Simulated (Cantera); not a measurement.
Cantera run:

```python
import numpy as np
import cantera as ct

gas_names = """
    OH H
""".split()
cond_names = """
    Nb(cr) Nb(L) NbO(s) NbO(L)
""".split()


def load(file, names, dense=False):
    # The tables refer to 1 bar. Condensed volumes are neglected.
    table = {s.name: s for s in ct.Species.list_from_file(file)}
    out = []
    for n in names:
        d = dict(table[n].input_data)
        d["thermo"] = dict(d["thermo"], **{"reference-pressure": 1e5})
        if dense:
            d["equation-of-state"] = {"model": "constant-volume", "density": "1e6 g/cm^3"}
        out.append(ct.Species.from_dict(d))
    return out


species = {s.name: s for s in load("nasa_gas.yaml", gas_names) + load("nasa_condensed.yaml", cond_names)}
# Each term lists the table entries of one substance; the one whose range holds T is used.
reactions = {
    'OH(g) + Nb = NbO + H(g)':
        [(-1, ['OH']), (-1, ['Nb(cr)', 'Nb(L)']), (1, ['NbO(s)', 'NbO(L)']), (1, ['H'])],
}


def pick(names, T):
    return next(species[n] for n in names if species[n].thermo.min_temp <= T <= species[n].thermo.max_temp)


results = []
for label, terms in reactions.items():
    print(label)
    print("     T/K   dH/kJ  dS/(J/K)   dG/kJ   log10 K")
    for T in [1775, 1800, 1825, 1850, 1875, 1900, 1925, 1950, 1975, 2000]:
        used = [(nu, pick(names, T)) for nu, names in terms]
        dH = sum(nu * s.thermo.h(T) for nu, s in used) / 1e6
        dS = sum(nu * s.thermo.s(T) for nu, s in used) / 1e3
        dG = dH - T * dS / 1e3
        logK = -dG * 1e6 / (ct.gas_constant * T * np.log(10))
        results.append((label, T, dH, dS, dG, logK, [s.name for _, s in used]))
        print(f"{T:8g} {dH:8.1f} {dS:8.1f} {dG:8.1f} {logK:8.2f}")
```

It prints:

```
OH(g) + Nb = NbO + H(g)
     T/K   dH/kJ  dS/(J/K)   dG/kJ   log10 K
    1775   -222.0    -37.9   -154.7     4.55
    1800   -221.7    -37.7   -153.8     4.46
    1825   -221.4    -37.5   -152.8     4.37
    1850   -221.0    -37.4   -151.9     4.29
    1875   -220.7    -37.2   -151.0     4.21
    1900   -220.3    -37.0   -150.0     4.12
    1925   -220.0    -36.8   -149.1     4.05
    1950   -219.7    -36.7   -148.2     3.97
    1975   -219.3    -36.5   -147.3     3.90
    2000   -219.0    -36.3   -146.4     3.82
```

Source: NASA polynomial tables (part measured, part estimated), evaluated in Cantera. NbO: taken at fixed stoichiometry. Condensed species are held in their standard states even where they would react or evaporate.
